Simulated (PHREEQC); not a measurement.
Copper plating or etch bath: an equilibrium model

Dissolve 2.3 mmol/kgw CuCl2, 0.72 mmol/kgw HNO3 and 120 mmol/kgw H3BO3 at 25 °C. Closed to the air; pH follows from the charge balance.

The numbers come from PHREEQC with the ion-association model, wateq4f.dat.

Q: Give the saturation index SI = log(IAP/K) of Cu(OH)2 (Cu(OH)2), Atacamite (Cu2(OH)3Cl), Tenorite (CuO), before anything precipitates. Which could form?

A: Cu(OH)2 -5.08; Atacamite -5.78; Tenorite -4.06. All of them are undersaturated. (pH 3.18.)
